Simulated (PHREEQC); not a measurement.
PHREEQC input (ion-association model, phreeqc.dat):

```
SOLUTION 1
  temp 25
  units mmol/kgw
  pH 7 charge
  P 7.3
  N(-3) 6.3
END
```

Output:

```
Initial solution 1.

-----------------------------Solution composition------------------------------

	Elements           Molality       Moles

	N(-3)             6.300e-03   6.300e-03
	P                 7.300e-03   7.300e-03

----------------------------Description of solution----------------------------

                                       pH  =   3.302      Charge balance
                                       pe  =   4.000
    Specific Conductance (µS/cm,  25°C)  = 823
                        Density (g/cm³)  =   0.99750
                               Volume (L)  =   1.00333
                        Activity of water  =   1.000
                 Ionic strength (mol/kgw)  =   6.841e-03
                       Mass of water (kg)  =   1.000e+00
                 Total alkalinity (eq/kg)  =  -1.000e-03
                       Temperature (°C)  =  25.00
                  Electrical balance (eq)  =   4.346e-17
 Percent error, 100*(Cat-|An|)/(Cat+|An|)  =   0.00
                               Iterations  =   9
                                  Total H  = 1.110532e+02
                                  Total O  = 5.553542e+01

----------------------------Distribution of species----------------------------

                                               Log       Log       Log    mole V
   Species          Molality    Activity  Molality  Activity     Gamma  cm³/mol

   H+              5.399e-04   4.994e-04    -3.268    -3.302    -0.034      0.00
   OH-             2.214e-11   2.026e-11   -10.655   -10.693    -0.039     -4.05
   H2O             5.551e+01   9.998e-01     1.744    -0.000     0.000     18.07
H(0)          3.525e-18
   H2              1.763e-18   1.766e-18   -17.754   -17.753     0.001     28.61
N(-3)         6.300e-03
   NH4+            6.300e-03   5.752e-03    -2.201    -2.240    -0.040     18.01
   NH3             6.554e-09   6.564e-09    -8.183    -8.183     0.001     24.42
O(0)          0.000e+00
   O2              0.000e+00   0.000e+00   -56.875   -56.874     0.001     30.40
P             7.300e-03
   H2PO4-          6.838e-03   6.282e-03    -2.165    -2.202    -0.037     33.26
   H3PO4           4.612e-04   4.619e-04    -3.336    -3.335     0.001     47.41
   HPO4-2          1.100e-06   7.811e-07    -5.959    -6.107    -0.149      6.90
   PO4-3           1.551e-15   7.051e-16   -14.809   -15.152    -0.342    -22.81

------------------------------Saturation indices-------------------------------

  Phase               SI** log IAP   log K(298 K,   1 atm)

  H2(g)           -14.65    -17.75   -3.10  H2
  H2O(g)           -1.50     -0.00    1.50  H2O
  NH3(g)           -9.98     -8.18    1.80  NH3
  O2(g)           -53.98    -56.87   -2.89  O2

**For a gas, SI = log10(fugacity). Fugacity = pressure * phi / 1 atm.
  For ideal gases, phi = 1.
```

No solid was allowed to form. Rows of some solids may be left out of the saturation table. The pe isn't typed and stays at its default of 4, so the indices of metals, sulfur and redox gases mean little.
